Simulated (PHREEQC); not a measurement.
Predominance of Mn at 25 °C: total Mn 1e-05 mol/kgw, F 0.0092, in an inert sodium salt; pH is set by adding NaOH or an inert acid, and the ionic strength runs from 0.029 to 0.17 mol/kgw over the map. No CO2 enters from the air. The second axis is pe, inside the stability field of water, with full redox equilibrium. Only these solids could form: Pyrochroite, Pyrolusite, Manganite, Hausmannite, Bixbyite.  Each point names the form that holds most of the Mn.

Equilibrium calculation in PHREEQC: ion-association model, wateq4f.dat.

Task: Which form predominates at each of these points? (1) pH 3, pe 7 (Eh 0.41 V); (2) pH 13, pe -9 (Eh -0.53 V); (3) pH 11, pe -1 (Eh -0.06 V); (4) pH 13, pe 7 (Eh 0.41 V); (5) pH 10, pe 9 (Eh 0.53 V); (6) pH 12, pe -7 (Eh -0.41 V).

Result: (1) Mn+2; (2) Pyrochroite (solid); (3) Hausmannite (solid); (4) Pyrolusite (solid); (5) Pyrolusite (solid); (6) Pyrochroite (solid).

Phases and species missing from the database can't appear, and slow reactions may keep a real system off this map.
